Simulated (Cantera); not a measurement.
Cantera with NASA thermochemical tables; ideal gases at 1 bar, condensed phases pure. Values are per mole of reaction as written; species without (g) are pure solids or liquids, kept so even where they would boil at 1 bar. ZrN: taken at fixed stoichiometry.

Problem. Between 300 and 2325 K, where is each reaction favourable under standard conditions?
- 6 ZrO2 + 6 NH3(g) + 2 O3(g) ⇌ 9 H2O2(g) + 6 ZrN

Solution. 
- 6 ZrO2 + 6 NH3(g) + 2 O3(g) ⇌ 9 H2O2(g) + 6 ZrN: ΔG° is 3036 kJ at 300 K and 2280 kJ at 2325 K; it stays positive (K < 1). ΔH° is 3104 kJ and ΔS° 354 J/K at 2325 K.
